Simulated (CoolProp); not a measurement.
Vapour-liquid equilibrium of R125 (1) + CF3OCH3 (HFE-143m) (2) at -23.25 °C; x and y are mole fractions of (1).

Model: multi-fluid Helmholtz-energy mixture model, Lemmon 2005 and Akasaka 2012; pair parameters Bell 2016, in CoolProp.

Q: Give the bubble pressure and the first vapour's composition at x = 0.05, 0.35, 0.65. Is there an azeotrope?

A: x = 0.05: 1.112 bar, y = 0.119; x = 0.35: 1.665 bar, y = 0.590; x = 0.65: 2.262 bar, y = 0.835. No azeotrope shows between x = 0.05 and 0.95.

Pair parameters are fitted to limited data, so mixtures are less certain than the pure fluids.
